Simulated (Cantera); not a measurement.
## Thermodynamics of silicon oxide and oxynitride deposition, feed SiH₄ + O₃ + H₂

Charge: 1 mol SiH₄, a varied amount of O₃, 5.5 mol H₂, held at 10.0 Torr.

Cantera equilibrium calculation (NASA polynomials, part measured and part estimated; ideal gas, pure solids and liquids). Candidate condensed phases: H₂O, Si, SiO₂; 18 gas species. Mutual solubility and eutectic melting of coexisting phases are not modelled. The tables hold silica as quartz up to 1696 K and as liquid above; real silica turns to tridymite and cristobalite and melts near 1996 K. Equilibrium is a limit: real reactors are often held back by kinetics, nucleation or transport.

### Question
Map the stable condensed phases over T = 1050, 1100, 1150, 1200, 1250, 1300, 1350, 1400, 1450, 1500, 1550, 1600, 1650 °C and n(O₃) in mol = 0.11, 0.15, 0.21, 0.3, 0.42, 0.6, 0.84, 1.2, 1.7, 2.4, 3.3.

### Answer
```
T in °C \ n(O₃) in mol
         0.11 0.15 0.21  0.3 0.42  0.6 0.84  1.2  1.7  2.4  3.3
   1650     A    A    A    A    B    B    B    B    B    B    B
   1600     A    A    A    A    B    B    B    B    B    B    B
   1550     A    A    A    A    B    B    B    B    B    B    B
   1500     A    A    A    A    B    B    B    B    B    B    B
   1450     A    A    A    A    B    B    B    B    B    B    B
   1400     A    A    A    A    B    B    B    B    B    B    B
   1350     A    A    A    A    B    B    B    B    B    B    B
   1300     A    A    A    A    B    B    B    B    B    B    B
   1250     A    A    C    C    C    B    B    B    B    B    B
   1200     C    C    C    C    C    C    B    B    B    B    B
   1150     C    C    C    C    C    C    B    B    B    B    B
   1100     C    C    C    C    C    C    B    B    B    B    B
   1050     C    C    C    C    C    C    B    B    B    B    B
```
A: Si; B: SiO₂; C: Si + SiO₂.
